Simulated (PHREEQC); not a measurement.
PHREEQC input (ion-association model, phreeqc.dat):

```
SOLUTION 1
  temp 25
  units mol/kgw
  pH 7 charge
  N(5) 0.09
  Si 0.00078
  P 0.033
  K 0.033
END
```

Output (species under 1e-10 mol/kgw left out):

```
Initial solution 1.

-----------------------------Solution composition------------------------------

	Elements           Molality       Moles

	K                 3.300e-02   3.300e-02
	N(5)              9.000e-02   9.000e-02
	P                 3.300e-02   3.300e-02
	Si                7.800e-04   7.800e-04

----------------------------Description of solution----------------------------

                                       pH  =   1.291      Charge balance
                                       pe  =   4.000
    Specific Conductance (µS/cm,  25°C)  = 25621
                        Density (g/cm³)  =   1.00273
                               Volume (L)  =   1.00749
                        Activity of water  =   0.996
                 Ionic strength (mol/kgw)  =   9.483e-02
                       Mass of water (kg)  =   1.000e+00
                 Total alkalinity (eq/kg)  =  -9.000e-02
                       Temperature (°C)  =  25.00
                  Electrical balance (eq)  =  -3.383e-12
 Percent error, 100*(Cat-|An|)/(Cat+|An|)  =  -0.00
                               Iterations  =  11
                                  Total H  = 1.111716e+02
                                  Total O  = 5.591134e+01

----------------------------Distribution of species----------------------------

                                               Log       Log       Log    mole V
   Species          Molality    Activity  Molality  Activity     Gamma  cm³/mol

   H+              6.183e-02   5.117e-02    -1.209    -1.291    -0.082      0.00
   H2O             5.551e+01   9.963e-01     1.744    -0.002     0.000     18.07
K             3.300e-02
   K+              3.300e-02   2.535e-02    -1.481    -1.596    -0.115      9.23
   KHPO4-          2.896e-10   2.292e-10    -9.538    -9.640    -0.102     38.48
N(5)          9.000e-02
   NO3-            9.000e-02   6.819e-02    -1.046    -1.166    -0.120     29.76
P             3.300e-02
   H3PO4           2.817e-02   2.879e-02    -1.550    -1.541     0.009     47.41
   H2PO4-          4.829e-03   3.822e-03    -2.316    -2.418    -0.102     33.58
   HPO4-2          1.212e-08   4.638e-09    -7.916    -8.334    -0.417      7.75
   KHPO4-          2.896e-10   2.292e-10    -9.538    -9.640    -0.102     38.48
Si            7.800e-04
   H4SiO4          7.800e-04   7.972e-04    -3.108    -3.098     0.009     52.08

------------------------------Saturation indices-------------------------------

  Phase               SI** log IAP   log K(298 K,   1 atm)

  Chalcedony        0.46     -3.10   -3.55  SiO2
  H2(g)           -10.63    -13.73   -3.10  H2
  H2O(g)           -1.50     -0.00    1.50  H2O
  O2(g)           -62.03    -64.92   -2.89  O2
  Quartz            0.89     -3.10   -3.98  SiO2
  SiO2(a)          -0.38     -3.10   -2.71  SiO2

**For a gas, SI = log10(fugacity). Fugacity = pressure * phi / 1 atm.
  For ideal gases, phi = 1.
```

This is a speciation only: nothing precipitates in the calculation. The solution is supersaturated, for example in Quartz (slow to form), Chalcedony (slow to form), so a real one may precipitate; this is no full list. Rows of some solids may be left out of the saturation table. The pe isn't typed and stays at its default of 4, so the indices of metals, sulfur and redox gases mean little.
